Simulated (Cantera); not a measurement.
Cantera with NASA thermochemical tables; ideal gases at 1 bar, condensed phases pure. Values are per mole of reaction as written; species without (g) are pure solids or liquids, kept so even where they would boil at 1 bar. ZrN: taken at fixed stoichiometry.

Problem. Between 300 and 1498 K, where is each reaction favourable under standard conditions?
- N(g) + ZrO2 → ZrN + 2 O(g)
- 2 N2O(g) + Zr → ZrO2 + 4 N(g)

Solution. 
- N(g) + ZrO2 → ZrN + 2 O(g): ΔG° is 711 kJ at 300 K and 521 kJ at 1498 K; it stays positive (K < 1). ΔH° is 751 kJ and ΔS° 154 J/K at 1498 K.
- 2 N2O(g) + Zr → ZrO2 + 4 N(g): ΔG° is 575 kJ at 300 K and 318 kJ at 1498 K; it stays positive (K < 1). ΔH° is 660 kJ and ΔS° 228 J/K at 1498 K.
